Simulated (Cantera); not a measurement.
Predominance diagram of Cu at 1227 °C against the partial pressures of O₂ and H₂O (log10, bar). Cantera with NASA thermochemical tables; ideal gases at 1 bar, condensed phases pure. Candidates: Cu(l), Cu(OH)₂(s), Cu₂O(s). Only these pure phases compete in this equilibrium. 

Question: Which phase is stable at these pairs, and which metal-bearing vapour leads over it? (-19, -8.5); (-6, -3.4); (-23.8, -9.3); (0, -11); (-6, -9.3); (-14.3, -0.8); (-6, -2.5)

Answer: 
```json
[
 {"log p(O₂)": "-19", "log p(H₂O)": "-8.5", "phase": "Cu(l)", "chief vapour": "Cu", "log p (bar)": "-5.1"},
 {"log p(O₂)": "-6", "log p(H₂O)": "-3.4", "phase": "Cu(l)", "chief vapour": "Cu", "log p (bar)": "-5.1"},
 {"log p(O₂)": "-23.8", "log p(H₂O)": "-9.3", "phase": "Cu(l)", "chief vapour": "Cu", "log p (bar)": "-5.1"},
 {"log p(O₂)": "0", "log p(H₂O)": "-11", "phase": "Cu₂O(s)", "chief vapour": "Cu", "log p (bar)": "-6.1"},
 {"log p(O₂)": "-6", "log p(H₂O)": "-9.3", "phase": "Cu(l)", "chief vapour": "Cu", "log p (bar)": "-5.1"},
 {"log p(O₂)": "-14.3", "log p(H₂O)": "-0.8", "phase": "Cu(l)", "chief vapour": "Cu", "log p (bar)": "-5.1"},
 {"log p(O₂)": "-6", "log p(H₂O)": "-2.5", "phase": "Cu(l)", "chief vapour": "Cu", "log p (bar)": "-5.1"}
]
```
